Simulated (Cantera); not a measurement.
Input (Python, Cantera) and output of one run.

```python
import numpy as np
import cantera as ct

gas_names = """
    HBO2 N2 B2O2 NH3
""".split()
cond_names = """
    B2O3(L)
""".split()


# ... load() reads the species with a 1 bar reference pressure and builds the phases ...
species = {s.name: s for s in load("nasa_gas.yaml", gas_names) + load("nasa_condensed.yaml", cond_names)}
# Each term lists the table entries of one substance; the one whose range holds T is used.
reactions = {
    '6 HBO2(g) + N2(g) + 3 B2O2(g) = 6 B2O3 + 2 NH3(g)':
        [(-6, ['HBO2']), (-1, ['N2']), (-3, ['B2O2']), (6, ['B2O3(L)']), (2, ['NH3'])],
}


def pick(names, T):
    return next(species[n] for n in names if species[n].thermo.min_temp <= T <= species[n].thermo.max_temp)


results = []
for label, terms in reactions.items():
    print(label)
    print("     T/K   dH/kJ  dS/(J/K)   dG/kJ   log10 K")
    for T in [1248, 1298, 1348, 1398, 1448, 1498, 1548, 1598, 1648, 1698, 1748]:
        used = [(nu, pick(names, T)) for nu, names in terms]
        dH = sum(nu * s.thermo.h(T) for nu, s in used) / 1e6
        dS = sum(nu * s.thermo.s(T) for nu, s in used) / 1e3
        dG = dH - T * dS / 1e3
        logK = -dG * 1e6 / (ct.gas_constant * T * np.log(10))
        results.append((label, T, dH, dS, dG, logK, [s.name for _, s in used]))
        print(f"{T:8g} {dH:8.1f} {dS:8.1f} {dG:8.1f} {logK:8.2f}")
```

It prints:

```
6 HBO2(g) + N2(g) + 3 B2O2(g) = 6 B2O3 + 2 NH3(g)
     T/K   dH/kJ  dS/(J/K)   dG/kJ   log10 K
    1248  -2695.2  -1265.3  -1116.1    46.71
    1298  -2685.0  -1257.3  -1053.0    42.38
    1348  -2675.0  -1249.7   -990.3    38.37
    1398  -2665.1  -1242.6   -928.0    34.67
    1448  -2655.4  -1235.7   -866.1    31.24
    1498  -2645.9  -1229.2   -804.5    28.05
    1548  -2636.4  -1223.0   -743.2    25.08
    1598  -2627.1  -1217.1   -682.2    22.30
    1648  -2617.9  -1211.4   -621.4    19.70
    1698  -2608.8  -1206.0   -561.0    17.26
    1748  -2599.8  -1200.8   -500.8    14.97
```

Source: NASA polynomial tables (part measured, part estimated), evaluated in Cantera. Condensed species are held in their standard states even where they would react or evaporate.
